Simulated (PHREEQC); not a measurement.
**City or well water**

Model water analysis in mg/L, 25 °C, pH 6.99, pe 1.2:

```tsv
constituent	mg/L
Na	151
K	7.93
Ca	35.7
Mg	0.807
Cl	74.9
S(6) as SO4	71.6
Alkalinity as HCO3	305
B	0.743
Ba	2.75
Si as SiO2	0.111
Br	0.25
```

Na is adjusted to close the charge balance.
Valence states are taken as typed.

The numbers come from PHREEQC with the ion-association model, phreeqc.dat.

Precipitation was switched off in this run.

Estimate the specific conductance.

specific conductance 855 µS/cm.

In which forms is Ba present?

Ba+2 85 %, BaSO4 13 %, BaHCO3+ 2.7 % of the Ba.

Saturation is exceeded, for instance for Barite; the values hold only as long as no solid forms. Complexes and solids missing from the database can't appear.
